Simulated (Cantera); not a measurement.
An isothermal, constant-pressure homogeneous reactor starts with CH4 : O2 : N2 = 0.0087 : 0.0042 : 1 (molar parts), at 1175 K and 7500 Torr. Integrator tolerance rtol = 1e-08.

Cantera simulation using GRI-Mech 3.0 (53 species, 325 reactions); the numbers are that mechanism's predictions, not measurements.

Question: What does this change do: pressure from 7500 Torr to 1430 Torr?

Answer: 
```tsv
quantity	before	after
x(CH4) at 20.0 s	0.00446 (gas-phase equilibrium 0.000251)	0.00416 (gas-phase equilibrium 0.000139)
x(O2) at 20.0 s	1.14e-6 (gas-phase equilibrium <1e-12)	0.000182 (gas-phase equilibrium <1e-12)
x(H2O2) at 20.0 s	<1e-12 (gas-phase equilibrium <1e-12)	1.20e-10 (gas-phase equilibrium <1e-12)
x(NO2) at 20.0 s	<1e-12 (gas-phase equilibrium <1e-12)	<1e-12 (gas-phase equilibrium <1e-12)
x(CH2) at 20.0 s	<1e-12 (gas-phase equilibrium <1e-12)	3.24e-11 (gas-phase equilibrium <1e-12)
x(CH2O) at 20.0 s	2.41e-8 (gas-phase equilibrium 6.65e-10)	1.50e-6 (gas-phase equilibrium 1.28e-10)
```
